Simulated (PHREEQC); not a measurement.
Copper plating or etch bath

Make-up at 25 °C: 0.0021 mol/kgw Cu(NO3)2, 9.4e-05 mol/kgw HCl and 0.28 mol/kgw Na2SO4. It is in equilibrium with CO2 at log p = -3.4 (atm). Otherwise closed; pH follows from the charge balance.

Equilibrium calculation in PHREEQC: ion-association model, wateq4f.dat.

Problem. Give the saturation index SI = log(IAP/K) of Brochantite (Cu4(OH)6SO4), Cu(OH)2 (Cu(OH)2), Tenorite (CuO), Chalcanthite (CuSO4:5H2O), Malachite (Cu2(OH)2CO3), Mirabilite (Na2SO4:10H2O), before anything precipitates. Which could form?

Solution. Brochantite -2.58; Cu(OH)2 -2.67; Tenorite -1.64; Chalcanthite -2.54; Malachite -4.42; Mirabilite -1.35. All of them are undersaturated. (pH 4.84.)
